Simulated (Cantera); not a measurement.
Charge: 1 mol PbO, 0.91 mol CO, 10 mol N2, 5.7 mol CH4, held at 1.30 bar.

These are equilibrium values from Cantera (NASA tables, ideal gas, pure condensed phases), not measurements of a reactor. Candidate condensed phases: C, C6H6, C7H8, C8H18, H2O, Pb, PbO, PbO2, Pb3O4; 139 gas species. The numbers say what is thermodynamically allowed, not how fast it happens.

Task: At 1552 °C, list the 7 most abundant gas species with their mole fractions, and the condensed phases.

Result: H2 0.467, N2 0.410, CO 0.0786, Pb 0.0411, HCN 0.00303, H 0.000264, CH4 0.000201. Condensed: C(graphite).
